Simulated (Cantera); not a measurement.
Input (Python, Cantera) and output of one run.

```python
import numpy as np
import cantera as ct

gas_names = """
    C CN CO CO2 C2 CCN CNC C2N2 C2O C3 C3O2 C4 C4N2 C5 N NCO NO NO2 NO3 N2 N2O O O2 O3 Si SiC SiC2 SiN
    SiO SiO2 Si2 Si2C Si2N Si3
""".split()
cond_names = """
    C(gr) Si(cr) Si(L) SiC(b) SiO2(Lqz) SiO2(hqz) SiO2(L) Si2N2O(s) Si3N4(a)
""".split()


# ... load() reads the species with a 1 bar reference pressure and builds the phases ...
atoms = {
    'SiC': {'Si': 1, 'C': 1},
    'N2O': {'N': 2, 'O': 1},
    'N2': {'N': 2},
    'O2': {'O': 2},
}
top_T = {'C(gr)': 4500, 'SiC(b)': 3050, 'Si2N2O(s)': 2100, 'Si3N4(a)': 2400}  # K; cautious upper limits of use, not melting points


# ... equilibrate(T, P, feed) seeds the gas with the atoms and calls Mixture.equilibrate('TP', solver="vcs", rtol=1e-11, max_steps=5000) ...
results = []
P = 0.15  # Pa
for T in [1023, 1048, 1073, 1098, 1123, 1148, 1173, 1198, 1223, 1248, 1273, 1298, 1323, 1348]:
    for m in [0.0024, 0.0036, 0.0053, 0.0078, 0.011, 0.017, 0.025, 0.036, 0.053, 0.078, 0.12, 0.17]:
        feed = {'SiC': 1, 'N2O': 0.29, 'N2': 3, 'O2': m}  # mol
        mix = equilibrate(T, P, feed)
        results.append((T, P, feed, dict(zip(mix.species_names, mix.species_moles))))

for T, P, feed, n in results:
    print(f"{T:7g} {feed['O2']:10.4g}  " + (" + ".join(c for c in cond_names if n.get(c, 0) > 1e-12) or "gas only"))
```

Output:

```
   1023     0.0024  C(gr) + SiC(b) + Si2N2O(s)
   1023     0.0036  C(gr) + SiC(b) + Si2N2O(s)
   1023     0.0053  C(gr) + SiC(b) + Si2N2O(s)
   1023     0.0078  C(gr) + SiC(b) + Si2N2O(s)
   1023      0.011  C(gr) + SiC(b) + Si2N2O(s)
   1023      0.017  C(gr) + SiC(b) + Si2N2O(s)
   1023      0.025  C(gr) + SiC(b) + Si2N2O(s)
   1023      0.036  C(gr) + SiC(b) + Si2N2O(s)
   1023      0.053  C(gr) + SiC(b) + Si2N2O(s)
   1023      0.078  C(gr) + SiC(b) + Si2N2O(s)
   1023       0.12  C(gr) + Si2N2O(s)
   1023       0.17  C(gr) + Si2N2O(s)
   1048     0.0024  C(gr) + SiC(b) + Si2N2O(s)
   1048     0.0036  C(gr) + SiC(b) + Si2N2O(s)
   1048     0.0053  C(gr) + SiC(b) + Si2N2O(s)
   1048     0.0078  C(gr) + SiC(b) + Si2N2O(s)
   1048      0.011  C(gr) + SiC(b) + Si2N2O(s)
   1048      0.017  C(gr) + SiC(b) + Si2N2O(s)
   1048      0.025  C(gr) + SiC(b) + Si2N2O(s)
   1048      0.036  C(gr) + SiC(b) + Si2N2O(s)
   1048      0.053  C(gr) + SiC(b) + Si2N2O(s)
   1048      0.078  C(gr) + SiC(b) + Si2N2O(s)
   1048       0.12  C(gr) + Si2N2O(s)
   1048       0.17  C(gr) + Si2N2O(s)
   1073     0.0024  C(gr) + SiC(b) + Si2N2O(s)
   1073     0.0036  C(gr) + SiC(b) + Si2N2O(s)
   1073     0.0053  C(gr) + SiC(b) + Si2N2O(s)
   1073     0.0078  C(gr) + SiC(b) + Si2N2O(s)
   1073      0.011  C(gr) + SiC(b) + Si2N2O(s)
   1073      0.017  C(gr) + SiC(b) + Si2N2O(s)
   1073      0.025  C(gr) + SiC(b) + Si2N2O(s)
   1073      0.036  C(gr) + SiC(b) + Si2N2O(s)
   1073      0.053  C(gr) + SiC(b) + Si2N2O(s)
   1073      0.078  C(gr) + SiC(b) + Si2N2O(s)
   1073       0.12  C(gr) + Si2N2O(s)
   1073       0.17  C(gr) + Si2N2O(s)
   1098     0.0024  C(gr) + SiC(b) + Si2N2O(s)
   1098     0.0036  C(gr) + SiC(b) + Si2N2O(s)
   1098     0.0053  C(gr) + SiC(b) + Si2N2O(s)
   1098     0.0078  C(gr) + SiC(b) + Si2N2O(s)
   1098      0.011  C(gr) + SiC(b) + Si2N2O(s)
   1098      0.017  C(gr) + SiC(b) + Si2N2O(s)
   1098      0.025  C(gr) + SiC(b) + Si2N2O(s)
   1098      0.036  C(gr) + SiC(b) + Si2N2O(s)
   1098      0.053  C(gr) + SiC(b) + Si2N2O(s)
   1098      0.078  C(gr) + SiC(b) + Si2N2O(s)
   1098       0.12  C(gr) + Si2N2O(s)
   1098       0.17  C(gr) + Si2N2O(s)
   1123     0.0024  C(gr) + SiC(b) + Si2N2O(s)
   1123     0.0036  C(gr) + SiC(b) + Si2N2O(s)
   1123     0.0053  C(gr) + SiC(b) + Si2N2O(s)
   1123     0.0078  C(gr) + SiC(b) + Si2N2O(s)
   1123      0.011  C(gr) + SiC(b) + Si2N2O(s)
   1123      0.017  C(gr) + SiC(b) + Si2N2O(s)
   1123      0.025  C(gr) + SiC(b) + Si2N2O(s)
   1123      0.036  C(gr) + SiC(b) + Si2N2O(s)
   1123      0.053  C(gr) + SiC(b) + Si2N2O(s)
   1123      0.078  C(gr) + SiC(b) + Si2N2O(s)
   1123       0.12  C(gr) + SiC(b) + Si2N2O(s)
   1123       0.17  C(gr) + Si2N2O(s)
   1148     0.0024  SiC(b) + Si2N2O(s)
   1148     0.0036  SiC(b) + Si2N2O(s)
   1148     0.0053  SiC(b) + Si2N2O(s)
   1148     0.0078  SiC(b) + Si2N2O(s)
   1148      0.011  SiC(b) + Si2N2O(s)
   1148      0.017  SiC(b) + Si2N2O(s)
   1148      0.025  SiC(b) + Si2N2O(s)
   1148      0.036  SiC(b) + Si2N2O(s)
   1148      0.053  SiC(b) + Si2N2O(s)
   1148      0.078  C(gr) + SiC(b) + Si2N2O(s)
   1148       0.12  C(gr) + SiC(b) + Si2N2O(s)
   1148       0.17  C(gr) + SiC(b) + Si2N2O(s)
   1173     0.0024  SiC(b) + Si2N2O(s)
   1173     0.0036  SiC(b) + Si2N2O(s)
   1173     0.0053  SiC(b) + Si2N2O(s)
   1173     0.0078  SiC(b) + Si2N2O(s)
   1173      0.011  SiC(b) + Si2N2O(s)
   1173      0.017  SiC(b) + Si2N2O(s)
   1173      0.025  SiC(b) + Si2N2O(s)
   1173      0.036  SiC(b) + Si2N2O(s)
   1173      0.053  SiC(b) + Si2N2O(s)
   1173      0.078  SiC(b) + Si2N2O(s)
   1173       0.12  SiC(b) + Si2N2O(s)
   1173       0.17  SiC(b) + Si2N2O(s)
   1198     0.0024  SiC(b) + Si2N2O(s)
   1198     0.0036  SiC(b) + Si2N2O(s)
   1198     0.0053  SiC(b) + Si2N2O(s)
   1198     0.0078  SiC(b) + Si2N2O(s)
   1198      0.011  SiC(b) + Si2N2O(s)
   1198      0.017  SiC(b) + Si2N2O(s)
   1198      0.025  SiC(b) + Si2N2O(s)
   1198      0.036  SiC(b) + Si2N2O(s)
   1198      0.053  SiC(b) + Si2N2O(s)
   1198      0.078  SiC(b) + Si2N2O(s)
   1198       0.12  SiC(b) + Si2N2O(s)
   1198       0.17  SiC(b) + Si2N2O(s)
   1223     0.0024  SiC(b) + Si2N2O(s)
   1223     0.0036  SiC(b) + Si2N2O(s)
   1223     0.0053  SiC(b) + Si2N2O(s)
   1223     0.0078  SiC(b) + Si2N2O(s)
   1223      0.011  SiC(b) + Si2N2O(s)
   1223      0.017  SiC(b) + Si2N2O(s)
   1223      0.025  SiC(b) + Si2N2O(s)
   1223      0.036  SiC(b) + Si2N2O(s)
   1223      0.053  SiC(b) + Si2N2O(s)
   1223      0.078  SiC(b) + Si2N2O(s)
   1223       0.12  SiC(b) + Si2N2O(s)
   1223       0.17  SiC(b) + Si2N2O(s)
   1248     0.0024  SiC(b) + Si2N2O(s)
   1248     0.0036  SiC(b) + Si2N2O(s)
   1248     0.0053  SiC(b) + Si2N2O(s)
   1248     0.0078  SiC(b) + Si2N2O(s)
   1248      0.011  SiC(b) + Si2N2O(s)
   1248      0.017  SiC(b) + Si2N2O(s)
   1248      0.025  SiC(b) + Si2N2O(s)
   1248      0.036  SiC(b) + Si2N2O(s)
   1248      0.053  SiC(b) + Si2N2O(s)
   1248      0.078  SiC(b) + Si2N2O(s)
   1248       0.12  SiC(b) + Si2N2O(s)
   1248       0.17  SiC(b) + Si2N2O(s)
   1273     0.0024  SiC(b) + Si2N2O(s)
   1273     0.0036  SiC(b) + Si2N2O(s)
   1273     0.0053  SiC(b) + Si2N2O(s)
   1273     0.0078  SiC(b) + Si2N2O(s)
   1273      0.011  SiC(b) + Si2N2O(s)
   1273      0.017  SiC(b) + Si2N2O(s)
   1273      0.025  SiC(b) + Si2N2O(s)
   1273      0.036  SiC(b) + Si2N2O(s)
   1273      0.053  SiC(b) + Si2N2O(s)
   1273      0.078  SiC(b) + Si2N2O(s)
   1273       0.12  SiC(b) + Si2N2O(s)
   1273       0.17  SiC(b) + Si2N2O(s)
   1298     0.0024  SiC(b) + Si2N2O(s)
   1298     0.0036  SiC(b) + Si2N2O(s)
   1298     0.0053  SiC(b) + Si2N2O(s)
   1298     0.0078  SiC(b) + Si2N2O(s)
   1298      0.011  SiC(b) + Si2N2O(s)
   1298      0.017  SiC(b) + Si2N2O(s)
   1298      0.025  SiC(b) + Si2N2O(s)
   1298      0.036  SiC(b) + Si2N2O(s)
   1298      0.053  SiC(b) + Si2N2O(s)
   1298      0.078  SiC(b) + Si2N2O(s)
   1298       0.12  SiC(b) + Si2N2O(s)
   1298       0.17  SiC(b) + Si2N2O(s)
   1323     0.0024  SiC(b) + Si2N2O(s)
   1323     0.0036  SiC(b) + Si2N2O(s)
   1323     0.0053  SiC(b) + Si2N2O(s)
   1323     0.0078  SiC(b) + Si2N2O(s)
   1323      0.011  SiC(b) + Si2N2O(s)
   1323      0.017  SiC(b) + Si2N2O(s)
   1323      0.025  SiC(b) + Si2N2O(s)
   1323      0.036  SiC(b) + Si2N2O(s)
   1323      0.053  SiC(b) + Si2N2O(s)
   1323      0.078  SiC(b) + Si2N2O(s)
   1323       0.12  SiC(b) + Si2N2O(s)
   1323       0.17  SiC(b) + Si2N2O(s)
   1348     0.0024  SiC(b)
   1348     0.0036  SiC(b)
   1348     0.0053  SiC(b)
   1348     0.0078  SiC(b)
   1348      0.011  SiC(b)
   1348      0.017  SiC(b)
   1348      0.025  SiC(b)
   1348      0.036  SiC(b)
   1348      0.053  SiC(b)
   1348      0.078  SiC(b)
   1348       0.12  SiC(b)
   1348       0.17  SiC(b)
```

These are equilibrium values from Cantera (NASA tables, ideal gas, pure condensed phases), not measurements of a reactor. Mutual solubility and eutectic melting of coexisting phases are not modelled.
